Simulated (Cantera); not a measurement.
Source: NASA polynomial tables (part measured, part estimated), evaluated in Cantera. Values are per mole of reaction as written; species without (g) are pure solids or liquids, kept so even where they would boil at 1 bar.

MgF2 + H2(g) ⇌ Mg(g) + 2 HF(g)

```json
[
 {"T (K)": "498", "ΔH° (kJ)": "722.7", "ΔS° (J/K)": "299.3", "ΔG° (kJ)": "573.6", "log10 K": "-60.16"},
 {"T (K)": "573", "ΔH° (kJ)": "720.9", "ΔS° (J/K)": "295.9", "ΔG° (kJ)": "551.3", "log10 K": "-50.26"},
 {"T (K)": "648", "ΔH° (kJ)": "(withheld)", "ΔS° (J/K)": "(withheld)", "ΔG° (kJ)": "(withheld)", "log10 K": "(withheld)"},
 {"T (K)": "723", "ΔH° (kJ)": "717.0", "ΔS° (J/K)": "289.9", "ΔG° (kJ)": "507.4", "log10 K": "-36.66"},
 {"T (K)": "798", "ΔH° (kJ)": "714.9", "ΔS° (J/K)": "287.1", "ΔG° (kJ)": "485.7", "log10 K": "-31.79"},
 {"T (K)": "873", "ΔH° (kJ)": "712.7", "ΔS° (J/K)": "284.6", "ΔG° (kJ)": "464.3", "log10 K": "-27.78"},
 {"T (K)": "948", "ΔH° (kJ)": "(withheld)", "ΔS° (J/K)": "(withheld)", "ΔG° (kJ)": "(withheld)", "log10 K": "(withheld)"},
 {"T (K)": "1023", "ΔH° (kJ)": "(withheld)", "ΔS° (J/K)": "(withheld)", "ΔG° (kJ)": "(withheld)", "log10 K": "(withheld)"}
]
```

Q: Some entries are withheld; supply them.

A: 
- 648, ΔH° (kJ): 719.0
- 648, ΔS° (J/K): 292.8
- 648, ΔG° (kJ): 529.2
- 648, log10 K: -42.66
- 948, ΔH° (kJ): 710.5
- 948, ΔS° (J/K): 282.2
- 948, ΔG° (kJ): 443.0
- 948, log10 K: -24.41
- 1023, ΔH° (kJ): 708.3
- 1023, ΔS° (J/K): 279.9
- 1023, ΔG° (kJ): 422.0
- 1023, log10 K: -21.55
